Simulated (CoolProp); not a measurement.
A single-stage vapour-compression cycle with the fluid: evaporating at 326.15 K (dew point), condensing at 376.15 K (bubble point), superheat 8 K, subcooling 5 K, compressor efficiency 0.7, no pressure losses. The same conditions are run with several fluids, on thermodynamics alone (safety and materials aside).

The numbers come from the reference Helmholtz-energy equation of state of each fluid (n-butane: Bücker 2006; isobutene: Lemmon 2005; n-perfluoropentane: Gao 2022; diethyl ether: Thol 2014; isobutane: Bücker 2006; n-perfluorohexane: Gao 2022) in CoolProp.

| fluid | cooling COP | pressure ratio | discharge temperature (K) | refrigerating effect (kJ/kg) | volumetric capacity (kJ/m³) |
|---|---|---|---|---|---|
| n-butane | 3.41 | 3.02 | 382.4 | [?] | 2800 |
| isobutene | 3.38 | 2.94 | 386.3 | 217 | 3340 |
| n-perfluoropentane | [?] | 3.68 | 376.2 | 38.0 | 971 |
| diethyl ether | [?] | [?] | 379.3 | 242 | 1290 |
| isobutane | 3.16 | 2.85 | 382.7 | 182 | 3300 |
| n-perfluorohexane | 2.86 | 4.35 | 376.2 | 41.8 | 471 |

Question: Some entries are withheld; supply them.

Answer: 
- n-butane, refrigerating effect (kJ/kg): 220
- n-perfluoropentane, cooling COP: 2.66
- diethyl ether, cooling COP: 3.67
- diethyl ether, pressure ratio: 3.74

The compression ends wet for: n-perfluoropentane; n-perfluorohexane.
